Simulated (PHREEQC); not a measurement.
PHREEQC input (ion-association model, phreeqc.dat):

```
SOLUTION 1
  temp 25
  units mol/kgw
  pH 7 charge
  S(-2) 0.00096
  Na 0.00126
END
```

Output (species under 1e-10 mol/kgw left out):

```
Initial solution 1.

-----------------------------Solution composition------------------------------

	Elements           Molality       Moles

	Na                1.260e-03   1.260e-03
	S(-2)             9.600e-04   9.600e-04

----------------------------Description of solution----------------------------

                                       pH  =  10.450      Charge balance
                                       pe  =   4.000
    Specific Conductance (µS/cm,  25°C)  = 179
                        Density (g/cm³)  =   0.99709
                               Volume (L)  =   1.00298
                        Activity of water  =   1.000
                 Ionic strength (mol/kgw)  =   1.264e-03
                       Mass of water (kg)  =   1.000e+00
                 Total alkalinity (eq/kg)  =   1.260e-03
                       Temperature (°C)  =  25.00
                  Electrical balance (eq)  =  -1.457e-16
 Percent error, 100*(Cat-|An|)/(Cat+|An|)  =  -0.00
                               Iterations  =   7
                                  Total H  = 1.110137e+02
                                  Total O  = 5.550651e+01

----------------------------Distribution of species----------------------------

                                               Log       Log       Log    mole V
   Species          Molality    Activity  Molality  Activity     Gamma  cm³/mol

   OH-             2.966e-04   2.850e-04    -3.528    -3.545    -0.017     -4.10
   H2O             5.551e+01   1.000e+00     1.744    -0.000     0.000     18.07
Na            1.260e-03
   Na+             1.260e-03   1.211e-03    -2.900    -2.917    -0.017     -1.47
S(-2)         9.600e-04
   HS-             9.561e-04   9.185e-04    -3.020    -3.037    -0.017     20.61
   S-2             3.657e-06   3.123e-06    -5.437    -5.505    -0.069     (0)
   H2S             2.851e-07   2.852e-07    -6.545    -6.545     0.000     37.16

------------------------------Saturation indices-------------------------------

  Phase               SI** log IAP   log K(298 K,   1 atm)

  H2(g)           -28.95    -32.05   -3.10  H2
  H2O(g)           -1.50     -0.00    1.50  H2O
  H2S(g)           -5.49    -13.49   -7.99  H2S
  O2(g)           -25.39    -28.28   -2.89  O2
  Sulfur           17.47     22.35    4.88  S

**For a gas, SI = log10(fugacity). Fugacity = pressure * phi / 1 atm.
  For ideal gases, phi = 1.
```

This is a speciation only: nothing precipitates in the calculation. Species that the database lacks are ignored. Rows of some solids may be left out of the saturation table. The pe isn't typed and stays at its default of 4, so the indices of metals, sulfur and redox gases mean little.
